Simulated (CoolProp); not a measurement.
A single-stage vapour-compression cycle with 1-butene: evaporating at 230.15 K (dew point), condensing at 278.15 K (bubble point), superheat 8 K, subcooling 0 K, compressor efficiency 0.7, no pressure losses. Each further row changes one setting.

The numbers come from the reference Helmholtz-energy equation of state, Lemmon 2005 in CoolProp. It is a short technical equation, of lower accuracy than the large ones.

| case | cooling COP | pressure ratio | discharge temperature (K) | refrigerating effect (kJ/kg) | volumetric capacity (kJ/m³) |
|---|---|---|---|---|---|
| as stated | 2.84 | 8.31 | 321.9 | 333 | 177 |
| evaporating temperature 235.15 K | 3.30 | 6.36 | … | … | 232 |
| condensing temperature 273.15 K | 3.23 | 6.94 | … | 344 | 183 |
| subcooling 5 K | 2.93 | 8.31 | 321.9 | 344 | 183 |
| superheat 18 K | 2.83 | 8.31 | 332.8 | 347 | 177 |
| compressor efficiency 0.6 | … | 8.31 | 333.6 | 333 | 177 |

**Question.** Some entries are withheld; supply them.

**Answer.** 
- evaporating temperature 235.15 K, discharge temperature (K): 316.8
- evaporating temperature 235.15 K, refrigerating effect (kJ/kg): 340
- condensing temperature 273.15 K, discharge temperature (K): 314.7
- compressor efficiency 0.6, cooling COP: 2.43
